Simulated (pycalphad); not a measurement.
## Phase fractions of Al-12.88Si-5C (at.%)

All values are pycalphad results on the COST 507 light-alloy database (1999) (1 atm), not direct measurements. These are 1990s assessments: newer ones move some temperatures and phases. Amounts are mole fractions of atoms.

```json
[
 {"T (K)": "1850", "liquid": "0.893", "AL4C3": "0.107", "AL8SIC7": "-", "AL4SIC4": "-", "fcc": "-", "diamond (Si)": "-"},
 {"T (K)": "1800", "liquid": "0.890", "AL4C3": "0.069", "AL8SIC7": "0.041", "AL4SIC4": "-", "fcc": "-", "diamond (Si)": "-"},
 {"T (K)": "1750", "liquid": "0.889", "AL4C3": "-", "AL8SIC7": "0.111", "AL4SIC4": "-", "fcc": "-", "diamond (Si)": "-"},
 {"T (K)": "1700", "liquid": "0.888", "AL4C3": "-", "AL8SIC7": "0.112", "AL4SIC4": "-", "fcc": "-", "diamond (Si)": "-"},
 {"T (K)": "1650", "liquid": "0.887", "AL4C3": "-", "AL8SIC7": "0.113", "AL4SIC4": "-", "fcc": "-", "diamond (Si)": "-"},
 {"T (K)": "1600", "liquid": "0.886", "AL4C3": "-", "AL8SIC7": "0.114", "AL4SIC4": "-", "fcc": "-", "diamond (Si)": "-"},
 {"T (K)": "1550", "liquid": "0.886", "AL4C3": "-", "AL8SIC7": "0.114", "AL4SIC4": "-", "fcc": "-", "diamond (Si)": "-"},
 {"T (K)": "1500", "liquid": "0.886", "AL4C3": "-", "AL8SIC7": "0.114", "AL4SIC4": "-", "fcc": "-", "diamond (Si)": "-"},
 {"T (K)": "1450", "liquid": "0.886", "AL4C3": "-", "AL8SIC7": "0.114", "AL4SIC4": "-", "fcc": "-", "diamond (Si)": "-"},
 {"T (K)": "1400", "liquid": "0.886", "AL4C3": "-", "AL8SIC7": "0.107", "AL4SIC4": "0.007", "fcc": "-", "diamond (Si)": "-"},
 {"T (K)": "1350", "liquid": "0.887", "AL4C3": "-", "AL8SIC7": "0.004", "AL4SIC4": "0.109", "fcc": "-", "diamond (Si)": "-"},
 {"T (K)": "1300", "liquid": "0.888", "AL4C3": "-", "AL8SIC7": "-", "AL4SIC4": "0.112", "fcc": "-", "diamond (Si)": "-"},
 {"T (K)": "1250", "liquid": "0.888", "AL4C3": "-", "AL8SIC7": "-", "AL4SIC4": "0.112", "fcc": "-", "diamond (Si)": "-"},
 {"T (K)": "1200", "liquid": "0.888", "AL4C3": "-", "AL8SIC7": "-", "AL4SIC4": "0.112", "fcc": "-", "diamond (Si)": "-"},
 {"T (K)": "1150", "liquid": "0.888", "AL4C3": "-", "AL8SIC7": "-", "AL4SIC4": "0.112", "fcc": "-", "diamond (Si)": "-"},
 {"T (K)": "1100", "liquid": "0.888", "AL4C3": "-", "AL8SIC7": "-", "AL4SIC4": "0.112", "fcc": "-", "diamond (Si)": "-"},
 {"T (K)": "1050", "liquid": "0.888", "AL4C3": "-", "AL8SIC7": "-", "AL4SIC4": "0.112", "fcc": "-", "diamond (Si)": "-"},
 {"T (K)": "1000", "liquid": "0.888", "AL4C3": "-", "AL8SIC7": "-", "AL4SIC4": "0.112", "fcc": "-", "diamond (Si)": "-"},
 {"T (K)": "950", "liquid": "0.888", "AL4C3": "-", "AL8SIC7": "-", "AL4SIC4": "0.112", "fcc": "-", "diamond (Si)": "-"},
 {"T (K)": "900", "liquid": "0.888", "AL4C3": "-", "AL8SIC7": "-", "AL4SIC4": "0.112", "fcc": "-", "diamond (Si)": "-"},
 {"T (K)": "850", "liquid": "-", "AL4C3": "-", "AL8SIC7": "-", "AL4SIC4": "0.112", "fcc": "0.783", "diamond (Si)": "0.105"},
 {"T (K)": "800", "liquid": "-", "AL4C3": "-", "AL8SIC7": "-", "AL4SIC4": "0.112", "fcc": "0.779", "diamond (Si)": "0.109"},
 {"T (K)": "750", "liquid": "-", "AL4C3": "-", "AL8SIC7": "-", "AL4SIC4": "0.113", "fcc": "0.776", "diamond (Si)": "0.112"},
 {"T (K)": "700", "liquid": "-", "AL4C3": "-", "AL8SIC7": "-", "AL4SIC4": "0.113", "fcc": "(withheld)", "diamond (Si)": "(withheld)"},
 {"T (K)": "650", "liquid": "-", "AL4C3": "-", "AL8SIC7": "0.114", "AL4SIC4": "-", "fcc": "0.765", "diamond (Si)": "0.120"},
 {"T (K)": "600", "liquid": "-", "AL4C3": "-", "AL8SIC7": "0.114", "AL4SIC4": "-", "fcc": "0.765", "diamond (Si)": "0.121"},
 {"T (K)": "550", "liquid": "-", "AL4C3": "-", "AL8SIC7": "0.114", "AL4SIC4": "-", "fcc": "0.764", "diamond (Si)": "0.121"},
 {"T (K)": "500", "liquid": "-", "AL4C3": "-", "AL8SIC7": "0.114", "AL4SIC4": "-", "fcc": "0.764", "diamond (Si)": "0.122"}
]
```

Task: Complete the blanks.

Result: 
- 700, fcc: 0.774
- 700, diamond (Si): 0.114

Database names, with the compositions (at.%) that they take in these runs: AL4C3: Al 56 C 43 Si 1; AL8SIC7: Al 50 C 44 Si 6; AL4SIC4: Al 44 C 44 Si 11.
